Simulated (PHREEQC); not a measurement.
PHREEQC input (ion-association model, phreeqc.dat):

```
SOLUTION 1
  temp 25
  units mmol/kgw
  pH 7 charge
  Cl 86
  Na 22
  Ca 32
END
USE solution 1
INCREMENTAL_REACTIONS true
KINETICS 1
  Pyrite
    -m0 0.47
    -parms 1.6 0.67 0.5 -0.11
  -steps 625000 625000 625000 625000 625000 625000 625000 625000 625000 625000 625000 625000 625000 625000 625000 625000
  -cvode true
EQUILIBRIUM_PHASES 1
  O2(g) -0.68 10
SELECTED_OUTPUT 1
  -reset false
  -pH true
  -pe true
  -ionic_strength true
  -water true
  -kinetic_reactants Pyrite
  -totals Ca Cl Fe Na S Fe(2) Fe(3) S(-2) S(6)
  -molalities H+ Ca+2 Na+ Fe+2 Cl- SO4-2 OH- O2 HSO4- S-2
    HS- H2S CaOH+ CaSO4 CaHSO4+ NaOH NaSO4- FeOH+ Fe(OH)3- FeCl+
    FeSO4 FeHSO4+ Fe(HS)2 Fe(HS)3- Fe+3 FeOH+2 Fe(OH)2+ Fe(OH)3 Fe(OH)4- Fe(OH)2
    Fe2(OH)2+4 Fe3(OH)4+5 FeCl+2 FeCl2+ FeCl3 FeSO4+ FeHSO4+2 Fe(SO4)2-
  -saturation_indices Pyrite Gypsum Fe(OH)3(a) Halite
PRINT
  -reset false
END
```

Selected output (columns that matter, 15 of 16 rows; time (s) added in front):

```
time (s)	pH	mu	Ca	Cl	Fe	Na	S	m_H+	si_Pyrite	si_Gypsum	si_Fe(OH)3(a)	si_Halite	k_Pyrite	dk_Pyrite
625000	2.613	0.1259	0.032001	0.086003	0.0024982	0.022001	0.0049964	0.0029875	-223.56	-0.4803	-1.1902	-4.5347	0.4675	-0.0024981
1.25e+06	2.4106	0.13106	0.032002	0.086005	0.0047288	0.022001	0.0094577	0.0047711	-222.71	-0.2832	-1.5717	-4.5405	0.46527	-0.0022304
1.875e+06	2.2913	0.13542	0.032002	0.086007	0.0068662	0.022002	0.013732	0.0062889	-222.24	-0.1774	-1.8232	-4.545	0.46313	-0.0021371
2.5e+06	2.2065	0.13943	0.032003	0.086008	0.0089424	0.022002	0.017885	0.007657	-221.92	-0.1067	-2.0126	-4.5489	0.46106	-0.0020759
3.125e+06	2.1408	0.14323	0.032004	0.08601	0.010973	0.022002	0.021945	0.0089187	-221.68	-0.0544	-2.1643	-4.5523	0.45903	-0.0020297
3.75e+06	2.0875	0.14691	0.032004	0.086011	0.012966	0.022003	0.025931	0.010097	-221.49	-0.0136	-2.2903	-4.5554	0.45704	-0.0019926
4.375e+06	2.0427	0.15049	0.032005	0.086013	0.014927	0.022003	0.029855	0.011207	-221.34	0.0196	-2.3977	-4.5583	0.45507	-0.0019613
5.625e+06	1.9706	0.15745	0.032006	0.086015	0.018773	0.022004	0.037546	0.01326	-221.09	0.0707	-2.5734	-4.5636	0.45123	-0.0019103
6.25e+06	1.9408	0.16086	0.032006	0.086017	0.020662	0.022004	0.041325	0.014217	-220.98	0.091	-2.647	-4.5661	0.44934	-0.0018887
6.875e+06	1.9141	0.16423	0.032007	0.086018	0.022532	0.022005	0.045064	0.015135	-220.89	0.1088	-2.7133	-4.5684	0.44747	-0.001869
7.5e+06	1.8899	0.16757	0.032007	0.08602	0.024384	0.022005	0.048768	0.016018	-220.81	0.1245	-2.7736	-4.5707	0.44562	-0.001851
8.125e+06	1.8678	0.17087	0.032008	0.086021	0.026219	0.022005	0.052438	0.016869	-220.74	0.1385	-2.8288	-4.5729	0.44379	-0.0018342
8.75e+06	1.8475	0.17415	0.032008	0.086023	0.028038	0.022006	0.056077	0.017692	-220.67	0.1511	-2.8797	-4.575	0.44197	-0.0018185
9.375e+06	1.8288	0.17741	0.032009	0.086024	0.029843	0.022006	0.059686	0.018489	-220.6	0.1625	-2.9269	-4.577	0.44017	-0.0018037
1e+07	1.8114	0.18063	0.032009	0.086025	0.031634	0.022006	0.063267	0.019261	-220.55	0.1729	-2.9707	-4.5789	0.43838	-0.0017897
```

Along this series the solution becomes supersaturated in solids that the run did not let form, among them Gypsum. Complexes and solids missing from the database can't appear.
